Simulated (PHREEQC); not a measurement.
Part of a PHREEQC output (ion-association model, phreeqc.dat) (species under 1e-09 mol/kgw left out):

```
Initial solution 1.

-----------------------------Solution composition------------------------------

	Elements           Molality       Moles

	Cl                6.806e-02   6.806e-02
	K                 6.500e-05   6.500e-05
	N(-3)             6.886e-02   6.886e-02

----------------------------Description of solution----------------------------

                                       pH  =   7.945      Charge balance
                                       pe  =   4.000
    Specific Conductance (µS/cm,  10°C)  = 5993
                        Density (g/cm³)  =   1.00095
                               Volume (L)  =   1.00270
                        Activity of water  =   0.998
                 Ionic strength (mol/kgw)  =   6.807e-02
                       Mass of water (kg)  =   1.000e+00
                 Total alkalinity (eq/kg)  =   8.600e-04
                       Temperature (°C)  =  10.00
                  Electrical balance (eq)  =  -9.542e-18
 Percent error, 100*(Cat-|An|)/(Cat+|An|)  =  -0.00
                               Iterations  =   9
                                  Total H  = 1.112870e+02
                                  Total O  = 5.550622e+01

----------------------------Distribution of species----------------------------

                                               Log       Log       Log    mole V
   Species          Molality    Activity  Molality  Activity     Gamma  cm³/mol

   OH-             3.259e-07   2.588e-07    -6.487    -6.587    -0.100     -4.75
   H+              1.343e-08   1.134e-08    -7.872    -7.945    -0.074      0.00
   H2O             5.551e+01   9.977e-01     1.744    -0.001     0.000     18.02
Cl            6.806e-02
   Cl-             6.806e-02   5.431e-02    -1.167    -1.265    -0.098     17.56
K             6.500e-05
   K+              6.500e-05   5.174e-05    -4.187    -4.286    -0.099      8.57
N(-3)         6.886e-02
   NH4+            6.800e-02   5.314e-02    -1.167    -1.275    -0.107     17.46
   NH3             8.597e-04   8.733e-04    -3.066    -3.059     0.007     23.51

------------------------------Saturation indices-------------------------------

  Phase               SI** log IAP   log K(283 K,   1 atm)

  H2(g)           -23.92    -26.97   -3.05  H2
  H2O(g)           -1.91     -0.00    1.91  H2O
  NH3(g)           -5.19     -3.06    2.13  NH3
  O2(g)           -40.77    -43.53   -2.77  O2
  Sylvite          -6.37     -5.55    0.82  KCl

**For a gas, SI = log10(fugacity). Fugacity = pressure * phi / 1 atm.
  For ideal gases, phi = 1.
```

Question: What share of the N does its main species hold, and what mean charge does dissolved N carry?

Answer: NH4+ holds 99 % of the N; over all its species the charge per N is 0.99.

No solid was allowed to form. Away from 25 °C the constants follow the database's enthalpies or fits; those with neither stay at their 25 °C values. Rows of some solids may be left out of the saturation table. The pe isn't typed and stays at its default of 4, so the indices of metals, sulfur and redox gases mean little. Solids whose constants lack an enthalpy keep their 25 °C log K in the table.
